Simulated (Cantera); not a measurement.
Feed: 1 mol SiO2, 3 mol HF, 3.9 mol H2.

Equilibrium computed with Cantera from the NASA thermochemical tables; the gas is ideal and each condensed phase is pure. Candidate condensed phases: H2O, Si, SiO2; 38 gas species. The tables' values for SiF2, SiF3 are old estimates. The tables hold silica as quartz up to 1696 K and as liquid above; real silica turns to tridymite and cristobalite and melts near 1996 K. Equilibrium is a limit: real reactors are often held back by kinetics, nucleation or transport.

Stable condensed phases, one row left out:

```
T in K \ P in Pa
              1    6.8     46    320   2200  15000 100000
   1850       A      A      B      B      B      B      B
   1800       A      B      B      B      B      B      B
   1700       B      B      B      B      B      B      B
   1650       B      B      B      B      B      B      B
   1600       B      B      B      B      B      B      B
   1550       B      B      B      B      B      B      B
   1500       B      B      B      B      B      B      B
   1450       B      B      B      B      B      B      B
   1400       B      B      B      B      B      B      B
   1350       B      B      B      B      B      B      B
   1300       B      B      B      B      B      B      B
```

A: gas only; B: SiO2.

Give the row for 1750 K.

1: gas only; 6.8: SiO2; 46: SiO2; 320: SiO2; 2200: SiO2; 15000: SiO2; 100000: SiO2.
